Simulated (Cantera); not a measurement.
Standard-state values (1 bar) from the NASA 1993 polynomials, evaluated with Cantera. Values are per mole of reaction as written; species without (g) are pure solids or liquids, kept so even where they would boil at 1 bar.

Li + Cl(g) → LiCl, with ΔH° = -529.6 kJ and ΔS° = -135.0 J/K at 300 K.

Q: How far is the shortcut ΔG° ≈ ΔH°(300 K) − T·ΔS°(300 K) from the full temperature-dependent value at 673, 773, 873, 973, 1073, 1173, 1273, 1373, 1473, 1573, 1673 K?

A: 
| T (K) | shortcut (kJ) | full (kJ) | difference (kJ) | difference in log10 K | condensed phases |
|---|---|---|---|---|---|
| 673 | -438.7 | -437.4 | -1.3 | 0.10 | Li(l), LiCl(s) |
| 773 | -425.2 | -423.5 | -1.7 | 0.12 | Li(l), LiCl(s) |
| 873 | -411.7 | -409.6 | -2.1 | 0.13 | Li(l), LiCl(s) |
| 973 | -398.2 | -397.8 | -0.4 | 0.02 | Li(l), LiCl(l) |
| 1073 | -384.7 | -386.4 | 1.7 | -0.08 | Li(l), LiCl(l) |
| 1173 | -371.2 | -375.2 | 4.0 | -0.18 | Li(l), LiCl(l) |
| 1273 | -357.7 | -364.0 | 6.3 | -0.26 | Li(l), LiCl(l) |
| 1373 | -344.2 | -352.9 | 8.7 | -0.33 | Li(l), LiCl(l) |
| 1473 | -330.7 | -341.9 | 11.2 | -0.40 | Li(l), LiCl(l) |
| 1573 | -317.2 | -330.9 | 13.7 | -0.46 | Li(l), LiCl(l) |
| 1673 | -303.7 | -320.0 | 16.3 | -0.51 | Li(l), LiCl(l) |
The shortcut ignores heat capacities and the phase changes listed.
